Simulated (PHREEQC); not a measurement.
## Hard or scaling water

Make-up at 25 °C: 0.0014 mol/kgw SrCl2, 0.0087 mol/kgw Na2SO4 and 7.6e-05 mol/kgw H4SiO4. Closed to the air; pH follows from the charge balance.

All values are PHREEQC results (ion-association model, phreeqc.dat), not measurements.

Each row changes one thing in this solution. No solid was allowed to form.

| case | pH | ionic strength (mol/kgw) | SO4-2 (mol/kgw) | Sr+2 (mol/kgw) | SrSO4 (mol/kgw) | NaSO4- (mol/kgw) | SI of Celestite (SrSO4) | SI of Halite (NaCl) |
|---|---|---|---|---|---|---|---|---|
| as made | 6.91 | 0.0278 | 0.00790 | 0.000964 | 0.000436 | 0.000362 | +1.01 | -6.03 |
| temperature from 25 to 5 °C | 7.13 | 0.0281 | 0.00800 | 0.00102 | 0.000376 | 0.000326 | +0.95 | -6.01 |
| H4SiO4 from 7.6e-05 to 0.00038 mol/kgw | 6.66 | 0.0278 | 0.00790 | 0.000964 | 0.000436 | 0.000362 | +1.01 | -6.03 |
| temperature from 25 to 60 °C | 6.59 | 0.0274 | 0.00776 | 0.000876 | 0.000524 | 0.000417 | +1.14 | -6.06 |
| temperature from 25 to 75 °C | … | 0.0272 | 0.00771 | 0.000846 | 0.000554 | 0.000436 | +1.20 | -6.08 |
| diluted 2-fold with water | … | 0.0143 | 0.00407 | 0.000534 | 0.000166 | 0.000109 | +0.59 | -6.59 |
| H4SiO4 left out | 7.07 | 0.0278 | 0.00790 | 0.000964 | 0.000436 | 0.000362 | +1.01 | -6.03 |

Problem. Complete the blanks.

Solution. 
- temperature from 25 to 75 °C, pH: 6.49
- diluted 2-fold with water, pH: 6.95

Some of these states are supersaturated (in Celestite, Quartz (slow to form), for instance). At this temperature some constants are extrapolated from 25 °C, and those without enthalpy data are left unchanged.
